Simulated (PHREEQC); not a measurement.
Part of a PHREEQC output (ion-association model, wateq4f.dat) (species under 1e-09 mol/kgw left out):

```
Initial solution 1.

-----------------------------Solution composition------------------------------

	Elements           Molality       Moles

	C(4)              2.200e-04   2.200e-04
	Cl                1.410e-01   1.410e-01
	N(-3)             1.200e-01   1.200e-01
	Na                2.144e-02   2.144e-02

----------------------------Description of solution----------------------------

                                       pH  =   6.720      Charge balance
                                       pe  =   4.000
                        Activity of water  =   0.995
                 Ionic strength (mol/kgw)  =   1.412e-01
                       Mass of water (kg)  =   1.000e+00
                 Total alkalinity (eq/kg)  =   4.400e-04
                       Total CO2 (mol/kg)  =   2.200e-04
                       Temperature (°C)  =  25.00
                  Electrical balance (eq)  =  -3.445e-17
 Percent error, 100*(Cat-|An|)/(Cat+|An|)  =  -0.00
                               Iterations  =   5
                                  Total H  = 1.114923e+02
                                  Total O  = 5.550682e+01

----------------------------Distribution of species----------------------------

                                               Log       Log       Log    mole V
   Species          Molality    Activity  Molality  Activity     Gamma  cm³/mol

   H+              2.349e-07   1.906e-07    -6.629    -6.720    -0.091      0.00
   OH-             7.115e-08   5.228e-08    -7.148    -7.282    -0.134     (0)
   H2O             5.551e+01   9.952e-01     1.744    -0.002     0.000     18.07
C(4)          2.200e-04
   HCO3-           1.658e-04   1.272e-04    -3.781    -3.896    -0.115     (0)
   CO2             5.301e-05   5.476e-05    -4.276    -4.262     0.014     (0)
   NaHCO3          1.132e-06   1.169e-06    -5.946    -5.932     0.014     (0)
   CO3-2           9.028e-08   3.131e-08    -7.044    -7.504    -0.460     (0)
   NaCO3-          1.242e-08   9.531e-09    -7.906    -8.021    -0.115     (0)
Cl            1.410e-01
   Cl-             1.410e-01   1.041e-01    -0.851    -0.982    -0.132     (0)
N(-3)         1.200e-01
   NH4+            1.197e-01   9.131e-02    -0.922    -1.040    -0.118     (0)
   NH3             2.731e-04   2.731e-04    -3.564    -3.564     0.000     (0)
Na            2.144e-02
   Na+             2.144e-02   1.635e-02    -1.669    -1.787    -0.118     (0)
   NaHCO3          1.132e-06   1.169e-06    -5.946    -5.932     0.014     (0)
   NaCO3-          1.242e-08   9.531e-09    -7.906    -8.021    -0.115     (0)

------------------------------Saturation indices-------------------------------

  Phase               SI** log IAP   log K(298 K,   1 atm)

  CO2(g)           -2.79     -4.26   -1.47  CO2
  H2(g)           -21.44    -24.59   -3.15  H2
  H2O(g)           -1.51     -0.00    1.51  H2O
  Halite           -4.35     -2.77    1.58  NaCl
  Nahcolite        -5.13     -5.68   -0.55  NaHCO3
  Natron           -9.79    -11.10   -1.31  Na2CO3:10H2O
  NH3(g)           -5.33     -3.56    1.77  NH3
  O2(g)           -40.31    -43.20   -2.89  O2
  Thermonatrite   -11.20    -11.08    0.12  Na2CO3:H2O
  Trona           -15.97    -16.76   -0.80  NaHCO3:Na2CO3:2H2O

**For a gas, SI = log10(fugacity). Fugacity = pressure * phi / 1 atm.
  For ideal gases, phi = 1.
```

Question: What share of the C does its main species hold, and what mean charge does dissolved C carry?

Answer: HCO3- holds 75 % of the C; over all its species the charge per C is -0.75.

Precipitation was switched off in this run. Complexes and solids missing from the database can't appear. Rows of some solids may be left out of the saturation table. The pe isn't typed and stays at its default of 4, so the indices of metals, sulfur and redox gases mean little.
